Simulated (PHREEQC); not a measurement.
Part of a PHREEQC output (ion-association model, wateq4f.dat) (species under 1e-09 mol/kgw left out):

```
Initial solution 1.

-----------------------------Solution composition------------------------------

	Elements           Molality       Moles

	Cl                1.350e+00   1.350e+00
	Na                1.170e+00   1.170e+00
	S(6)              2.300e-01   2.300e-01
	Sr                3.200e-01   3.200e-01

----------------------------Description of solution----------------------------

                                       pH  =   7.207      Charge balance
                                       pe  =   4.000
                        Activity of water  =   0.950
                 Ionic strength (mol/kgw)  =   1.937e+00
                       Mass of water (kg)  =   1.000e+00
                 Total alkalinity (eq/kg)  =  -4.395e-17
                       Temperature (°C)  =  10.00
                  Electrical balance (eq)  =   2.330e-11
 Percent error, 100*(Cat-|An|)/(Cat+|An|)  =   0.00
                               Iterations  =   8
                                  Total H  = 1.110124e+02
                                  Total O  = 5.642622e+01

----------------------------Distribution of species----------------------------

                                               Log       Log       Log    mole V
   Species          Molality    Activity  Molality  Activity     Gamma  cm³/mol

   H+              8.496e-08   6.208e-08    -7.071    -7.207    -0.136      0.00
   OH-             8.293e-08   4.478e-08    -7.081    -7.349    -0.268     (0)
   H2O             5.551e+01   9.502e-01     1.744    -0.022     0.000     18.02
Cl            1.350e+00
   Cl-             1.350e+00   7.793e-01     0.130    -0.108    -0.239     (0)
Na            1.170e+00
   Na+             1.102e+00   8.740e-01     0.042    -0.058    -0.101     (0)
   NaSO4-          6.759e-02   4.257e-02    -1.170    -1.371    -0.201     (0)
S(6)          2.300e-01
   SO4-2           9.042e-02   1.074e-02    -1.044    -1.969    -0.925     (0)
   SrSO4           7.199e-02   1.125e-01    -1.143    -0.949     0.194     (0)
   NaSO4-          6.759e-02   4.257e-02    -1.170    -1.371    -0.201     (0)
   HSO4-           8.067e-08   4.775e-08    -7.093    -7.321    -0.228     (0)
Sr            3.200e-01
   Sr+2            2.480e-01   6.466e-02    -0.606    -1.189    -0.584     (0)
   SrSO4           7.199e-02   1.125e-01    -1.143    -0.949     0.194     (0)
   SrOH+           8.269e-08   5.076e-08    -7.083    -7.294    -0.212     (0)

------------------------------Saturation indices-------------------------------

  Phase               SI** log IAP   log K(283 K,   1 atm)

  Celestite         3.47     -3.16   -6.63  SrSO4
  H2(g)           -22.41    -25.50   -3.08  H2
  H2O(g)           -1.94     -0.02    1.92  H2O
  Halite           -1.71     -0.17    1.55  NaCl
  Mirabilite       -0.46     -2.31   -1.85  Na2SO4:10H2O
  O2(g)           -43.76    -46.53   -2.77  O2
  Thenardite       -1.93     -2.09   -0.16  Na2SO4

**For a gas, SI = log10(fugacity). Fugacity = pressure * phi / 1 atm.
  For ideal gases, phi = 1.
```

What share of the Na does its main species hold, and what mean charge does dissolved Na carry?

Na+ holds 94 % of the Na; over all its species the charge per Na is 0.88.

No solid was allowed to form. The solution is supersaturated, for example in Celestite, so a real one may precipitate; this is no full list. Ionic strength above about 0.7 mol/kgw puts this run outside the model's range. Constants without temperature data keep their 25 °C values here. Rows of some solids may be left out of the saturation table. The pe isn't typed and stays at its default of 4, so the indices of metals, sulfur and redox gases mean little. Solids whose constants lack an enthalpy keep their 25 °C log K in the table.
